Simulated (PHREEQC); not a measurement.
Make-up at 15 °C: 2.2 mmol/kgw HCl, 1.4 mmol/kgw Al2(SO4)3 and 15 mmol/kgw Na2SO4. Closed to the air; pH follows from the charge balance.

The numbers come from PHREEQC with the ion-association model, phreeqc.dat.

Each row changes one thing in this solution. Precipitation was switched off in this run.

```csv
case,pH,ionic strength (mol/kgw),Na+ (mol/kgw),SO4-2 (mol/kgw),AlSO4+ (mol/kgw),NaSO4- (mol/kgw),SI of Gibbsite (Al(OH)3)
as made,2.92,0.0493,0.0291,0.0146,0.00202,0.000931,-3.99
diluted 100-fold with water,4.60,0.000634,0.000300,0.000185,6.57e-6,2.32e-7,+0.27
Na2SO4 from 0.015 to 0.0135 mol/kgw,2.91,0.0453,0.0262,0.0133,0.00203,0.000785,-3.99
0.00026 mol/kgw BaCl2 added,2.92,0.0495,0.0291,0.0145,0.00202,0.000922,-3.99
Al2(SO4)3 from 0.0014 to 0.0021 mol/kgw,2.92,___,0.0290,0.0152,0.00303,0.000955,-3.81
HCl left out,4.63,0.0485,0.0290,0.0153,0.00199,0.000980,+1.12
Na2SO4 from 0.015 to 0.15 mol/kgw,3.28,___,0.266,0.115,0.00148,0.0341,-3.73
Al2(SO4)3 from 0.0014 to 0.0028 mol/kgw,2.93,0.0544,0.0290,___,0.00403,0.000978,-3.69
Na2SO4 from 0.015 to 0.0165 mol/kgw,2.93,0.0532,___,0.0159,0.00201,0.00109,-3.99
```

Question: Fill in the missing entries.

Answer: 
- Al2(SO4)3 from 0.0014 to 0.0021 mol/kgw, ionic strength (mol/kgw): 0.0519
- Na2SO4 from 0.015 to 0.15 mol/kgw, ionic strength (mol/kgw): 0.384
- Al2(SO4)3 from 0.0014 to 0.0028 mol/kgw, SO4-2 (mol/kgw): 0.0158
- Na2SO4 from 0.015 to 0.0165 mol/kgw, Na+ (mol/kgw): 0.0319

Species that the database lacks are ignored. Some of these states are supersaturated (in Gibbsite (slow to form), Barite, for instance).
